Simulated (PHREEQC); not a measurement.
Synthetic water in mg/L, 60 °C, pH 1.82, pe 9.2: Na 675; K 24.6; Ca 84.4; Mg 98.6; Cl 418; S(6) as SO4 2890; Sr 73.3; Zn 23; Mn(2) 36.

Valence states are taken as typed.

All values are PHREEQC results (ion-association model, phreeqc.dat), not measurements.

No solid was allowed to form.

**Question.** Order these Mn species by the share of Mn that they hold, largest first: Mn+2, MnCl+, MnSO4.

**Answer.** Mn+2 (65 %), MnSO4 (34 %), MnCl+ (1.3 %)

The pH is 1.82 and the ionic strength 0.0676 mol/kgw. Saturation is exceeded, for instance for Celestite; the values hold only as long as no solid forms. Constants without temperature data keep their 25 °C values here.
